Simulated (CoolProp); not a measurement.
A single-stage vapour-compression cycle with the fluid: evaporating at 225.15 K (dew point), condensing at 281.15 K (bubble point), superheat 5 K, subcooling 2 K, compressor efficiency 0.6, no pressure losses. The same conditions are run with several fluids, on thermodynamics alone (safety and materials aside).

Computed with CoolProp (reference Helmholtz-energy equation of state of each fluid (R1123: Akasaka 2020; carbonyl sulfide: Lemmon 2006; C2F6 (R116): Lemmon 2006; R407C: Lemmon 2003; propane: Lemmon 2009; R152A: Outcalt 1996)). Blends and air are pseudo-pure fits.

```json
[
 {"fluid": "R1123", "cooling COP": "1.80", "pressure ratio": "7.11", "discharge temperature (K)": "338.3", "refrigerating effect (kJ/kg)": "144", "volumetric capacity (kJ/m³)": "1250"},
 {"fluid": "carbonyl sulfide", "cooling COP": "1.93", "pressure ratio": "7.32", "discharge temperature (K)": "413.5", "refrigerating effect (kJ/kg)": "244", "volumetric capacity (kJ/m³)": "882"},
 {"fluid": "C2F6 (R116)", "cooling COP": "1.21", "pressure ratio": "5.66", "discharge temperature (K)": "298.5", "refrigerating effect (kJ/kg)": "41.9", "volumetric capacity (kJ/m³)": "1360"},
 {"fluid": "R407C", "cooling COP": "1.66", "pressure ratio": "13.0", "discharge temperature (K)": "367.2", "refrigerating effect (kJ/kg)": "178", "volumetric capacity (kJ/m³)": "462"},
 {"fluid": "propane", "cooling COP": "1.93", "pressure ratio": "7.75", "discharge temperature (K)": "336.7", "refrigerating effect (kJ/kg)": "311", "volumetric capacity (kJ/m³)": "572"},
 {"fluid": "R152A", "cooling COP": "1.97", "pressure ratio": "11.4", "discharge temperature (K)": "366.0", "refrigerating effect (kJ/kg)": "266", "volumetric capacity (kJ/m³)": "287"}
]
```
